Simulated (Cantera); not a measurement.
A freely propagating, adiabatic, planar premixed flame of CH₄ : C₂H₆ : C₃H₈ : O₂ : N₂ = 1 : 0.041 : 0.74 : 6.49 : 24.4 (molar parts), equivalence ratio 0.90, unburnt at 575 K and 13300 Pa; mixture-averaged transport, grid criteria slope 0.08 and curve 0.16, no radiation.

Model: GRI-Mech 3.0 (53 species, 325 reactions), integrated in Cantera. GRI-Mech 3.0 was tuned for natural gas; its chemistry of propane as a main component is partial and can be far from experiment. Burning velocities carry a grid error of a few per cent, more on coarse grids.

x: mole fraction of selected species; z is measured from the peak of heat release.

| z (mm) | T (K) | u (m/s) | x CH₄ | x C₂H₆ | x C₃H₈ | x H₂ | x CH₂O | x H₂O₂ |
|---|---|---|---|---|---|---|---|---|
| -5.52 | 575 | 1.76 | 0.0306 | 0.00125 | 0.0226 | 0.000692 | 1.08e-7 | <1e-8 |
| -3.68 | 576 | 1.76 | 0.0305 | 0.00125 | 0.0226 | 0.00225 | 1.87e-6 | 4.26e-8 |
| -2.76 | 578 | 1.77 | 0.0304 | 0.00125 | 0.0225 | 0.00434 | 1.12e-5 | 1.90e-7 |
| -1.84 | 605 | 1.86 | 0.0298 | 0.00130 | 0.0223 | 0.00896 | 9.31e-5 | 8.05e-7 |
| -0.920 | ___ | 2.75 | 0.0245 | 0.00214 | 0.0170 | 0.0183 | 0.000691 | 3.05e-6 |
| -0.460 | ___ | 4.01 | 0.0158 | 0.00158 | 0.00590 | 0.0232 | 0.00130 | 5.45e-6 |
| 0 | ___ | 5.31 | 0.00524 | 0.000151 | 0.000242 | 0.0231 | 0.000843 | 1.26e-6 |
| 0.460 | 1776 | 5.86 | 0.000732 | 1.44e-6 | 6.06e-7 | 0.0179 | 0.000162 | 1.60e-7 |
| 0.920 | 1811 | 5.97 | 5.75e-5 | <1e-8 | <1e-8 | 0.0141 | 1.35e-5 | 8.65e-8 |
| 1.84 | 1835 | 6.02 | 3.08e-7 | <1e-8 | <1e-8 | 0.0130 | 6.67e-8 | 8.11e-8 |
| 3.68 | 1862 | 6.08 | <1e-8 | <1e-8 | <1e-8 | 0.0135 | <1e-8 | 7.36e-8 |
| 7.36 | 1896 | 6.17 | <1e-8 | <1e-8 | <1e-8 | 0.0133 | <1e-8 | 6.38e-8 |
| 14.7 | 1947 | 6.31 | <1e-8 | <1e-8 | <1e-8 | 0.0123 | <1e-8 | 5.16e-8 |

Task: What belongs in the gaps?

Result: 
- -0.920, T (K): 874
- -0.460, T (K): 1244
- 0, T (K): 1616
